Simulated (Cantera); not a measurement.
A closed system holds: 1 mol SiC, 0.99 mol CO2, 300 mol N2, at 9.40 bar.

Method: chemical equilibrium by Gibbs-energy minimisation in Cantera with the NASA 1993 tables (ideal gas, pure condensed phases). Candidate condensed phases: C, Si, SiC, SiO2, Si2N2O, Si3N4; 34 gas species. N2 is the only nitrogen source here; it is nearly inert below about 1500 K, so the nitride shown seldom forms there in practice. Mutual solubility and eutectic melting of coexisting phases are not modelled. Equilibrium is a limit: real reactors are often held back by kinetics, nucleation or transport.

x: gas mole fraction; n: condensed amount in mol.

| T (°C) | x N2 | x CO | x SiO | x Si | x SiN | x CO2 | n C(graphite) | n SiO2(β-quartz) | n Si2N2O(s) | n SiC(s) | n Si3N4(s) |
|---|---|---|---|---|---|---|---|---|---|---|---|
| 677 | 1.000 | 2.75e-5 | <1e-12 | <1e-12 | <1e-12 | 1.19e-8 | 1.98 | 0.981 | 0.00942 | 0 | 0 |
| 827 | 0.999 | 0.000592 | <1e-12 | <1e-12 | <1e-12 | 2.91e-7 | 1.81 | 0.868 | 0.0660 | 0 | 0 |
| 977 | 0.995 | 0.00491 | 3.15e-11 | <1e-12 | <1e-12 | 2.18e-6 | 0.511 | 0 | 0.500 | 0 | 0 |
| 1127 | 0.995 | 0.00492 | [?] | <1e-12 | <1e-12 | [?] | 0.510 | 0 | 0.500 | 0 | 0 |
| 1277 | 0.995 | 0.00492 | 7.24e-8 | <1e-12 | <1e-12 | 9.85e-8 | 0.510 | 0 | 0.500 | 0 | 0 |
| 1427 | 0.995 | 0.00492 | [?] | [?] | 1.20e-10 | [?] | 0.510 | 0 | 0.500 | 0 | 0 |
| 1577 | 0.995 | 0.00491 | 1.28e-5 | 8.40e-9 | 9.85e-9 | 1.26e-8 | 0.512 | 0 | 0.498 | 0 | 0 |
| 1727 | 0.993 | 0.00648 | 9.19e-5 | 3.13e-7 | 2.49e-7 | 1.25e-8 | 0 | 0 | 0 | 0.0369 | 0.312 |
| 1877 | 0.993 | 0.00608 | 0.000485 | 5.46e-6 | 3.11e-6 | 1.14e-8 | 0 | 0 | 0 | 0.155 | 0.232 |

**Question.** Some entries are withheld; supply them.

**Answer.** 
- 1427, x SiO: 1.22e-6
- 1427, x Si: 6.48e-11
- 1427, x CO2: 3.21e-8
- 1127, x SiO: 2.31e-9
- 1127, x CO2: 3.90e-7
